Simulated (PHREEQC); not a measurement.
PHREEQC input (ion-association model, wateq4f.dat):

```
SOLUTION 1
  temp 28
  units mmol/kgw
  pH 7 charge
  S(6) 19
  Mn(2) 19
  Br 0.06
  Na 0.06
END
```

Output (species under 1e-10 mol/kgw left out):

```
Initial solution 1.

-----------------------------Solution composition------------------------------

	Elements           Molality       Moles

	Br                6.000e-05   6.000e-05
	Mn(2)             1.900e-02   1.900e-02
	Na                6.000e-05   6.000e-05
	S(6)              1.900e-02   1.900e-02

----------------------------Description of solution----------------------------

                                       pH  =   6.437      Charge balance
                                       pe  =   4.000
                        Activity of water  =   0.999
                 Ionic strength (mol/kgw)  =   5.023e-02
                       Mass of water (kg)  =   1.000e+00
                 Total alkalinity (eq/kg)  =  -6.517e-18
                       Temperature (°C)  =  28.00
                  Electrical balance (eq)  =  -3.735e-14
 Percent error, 100*(Cat-|An|)/(Cat+|An|)  =  -0.00
                               Iterations  =   5
                                  Total H  = 1.110124e+02
                                  Total O  = 5.558222e+01

----------------------------Distribution of species----------------------------

                                               Log       Log       Log    mole V
   Species          Molality    Activity  Molality  Activity     Gamma  cm³/mol

   H+              4.289e-07   3.658e-07    -6.368    -6.437    -0.069      0.00
   OH-             4.220e-08   3.420e-08    -7.375    -7.466    -0.091     (0)
   H2O             5.551e+01   9.995e-01     1.744    -0.000     0.000     18.08
Br            6.000e-05
   Br-             6.000e-05   4.920e-05    -4.222    -4.308    -0.086     (0)
Mn(2)         1.900e-02
   Mn+2            1.254e-02   6.022e-03    -1.902    -2.220    -0.319     (0)
   MnSO4           6.455e-03   6.530e-03    -2.190    -2.185     0.005     (0)
   MnOH+           6.537e-07   5.388e-07    -6.185    -6.269    -0.084     (0)
Na            6.000e-05
   Na+             5.830e-05   4.794e-05    -4.234    -4.319    -0.085     (0)
   NaSO4-          1.704e-06   1.411e-06    -5.768    -5.851    -0.082     (0)
S(6)          1.900e-02
   SO4-2           1.254e-02   5.762e-03    -1.902    -2.239    -0.338     (0)
   MnSO4           6.455e-03   6.530e-03    -2.190    -2.185     0.005     (0)
   NaSO4-          1.704e-06   1.411e-06    -5.768    -5.851    -0.082     (0)
   HSO4-           2.671e-07   2.190e-07    -6.573    -6.660    -0.086     (0)

------------------------------Saturation indices-------------------------------

  Phase               SI** log IAP   log K(301 K,   1 atm)

  Birnessite      -12.07     31.53   43.60  MnO2
  H2(g)           -20.87    -24.04   -3.16  H2
  H2O(g)           -1.43     -0.00    1.43  H2O
  Hausmannite      -7.46     52.83   60.30  Mn3O4
  Manganite        -4.25     21.09   25.34  MnOOH
  Mirabilite       -9.91    -10.88   -0.98  Na2SO4:10H2O
  MnSO4            -7.02     -4.46    2.56  MnSO4
  Nsutite         -11.04     31.53   42.56  MnO2
  O2(g)           -40.44    -43.35   -2.91  O2
  Pyrochroite      -4.55     10.65   15.20  Mn(OH)2
  Pyrolusite       -9.38     31.53   40.90  MnO2
  Thenardite      -10.69    -10.88   -0.18  Na2SO4

**For a gas, SI = log10(fugacity). Fugacity = pressure * phi / 1 atm.
  For ideal gases, phi = 1.
```

This is a speciation only: nothing precipitates in the calculation. Species that the database lacks are ignored. Rows of some solids may be left out of the saturation table. The pe isn't typed and stays at its default of 4, so the indices of metals, sulfur and redox gases mean little.
